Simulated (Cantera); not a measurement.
Feed: 1 mol Si, a varied amount of O₂, 2.2 mol H₂, 0.002 mol H₂O, at 1 atm.

Cantera equilibrium calculation (NASA polynomials, part measured and part estimated; ideal gas, pure solids and liquids). Candidate condensed phases: H₂O, Si, SiO₂; 18 gas species. Mutual solubility and eutectic melting of coexisting phases are not modelled. The tables hold silica as quartz up to 1696 K and as liquid above; real silica turns to tridymite and cristobalite and melts near 1996 K. Gases not in the tables: Si(OH)₄. Rates play no part.

Stable condensed phases, one row left out:

```
T in °C \ n(O₂) in mol
         0.0013 0.0019 0.0024 0.0029 0.0035  0.004 0.0045 0.0051 0.0056 0.0061 0.0067 0.0072
   1727       A      A      A      A      A      A      A      A      A      A      A      A
   1677       A      A      A      A      A      A      A      A      A      A      A      A
   1627       A      A      A      A      A      A      A      A      A      A      A      A
   1577       A      A      A      A      A      A      A      A      A      A      A      A
   1527       A      A      A      A      A      A      A      A      A      A      A      A
   1477       A      A      A      A      A      A      A      A      A      A      A      A
   1427       A      A      A      A      A      A      A      A      A      A      A      A
   1377       A      A      A      A      A      A      A      A      A      B      B      B
   1327       A      A      B      B      B      B      B      B      B      B      B      B
   1227       B      B      B      B      B      B      B      B      B      B      B      B
   1177       B      B      B      B      B      B      B      B      B      B      B      B
   1127       B      B      B      B      B      B      B      B      B      B      B      B
```

A: Si; B: Si + SiO₂.

Problem. Give the row for 1277 °C.

Solution. 0.0013: Si + SiO₂; 0.0019: Si + SiO₂; 0.0024: Si + SiO₂; 0.0029: Si + SiO₂; 0.0035: Si + SiO₂; 0.004: Si + SiO₂; 0.0045: Si + SiO₂; 0.0051: Si + SiO₂; 0.0056: Si + SiO₂; 0.0061: Si + SiO₂; 0.0067: Si + SiO₂; 0.0072: Si + SiO₂.
